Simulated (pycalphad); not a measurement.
Computed with pycalphad from the COST 507 light-alloy database (1999), at 1 atm. The database dates from 1999; later assessments differ in places, in temperatures and in the compounds included. Diffusion is slow at the low end, where real alloys seldom reach equilibrium.

Ti-10.57Si (wt.%): equilibrium cooling sequence

| T (°C) | phases above | phases below |
|---|---|---|
| 1511.7 | liquid | liquid + SI3TI5 |
| 1340 ± 1 | liquid + SI3TI5 | bcc + SI3TI5 |
| 1170.1 | bcc + SI3TI5 | bcc + SITI3 |
| 866.3 | bcc + SITI3 | hcp + SITI3 |

Changes were sought between steps of 100 K, so a narrower field can be missed.

Database names, with the compositions (at.%) that they take in these runs: SI3TI5: Ti 64 Si 36; SITI3: Ti 75 Si 25.
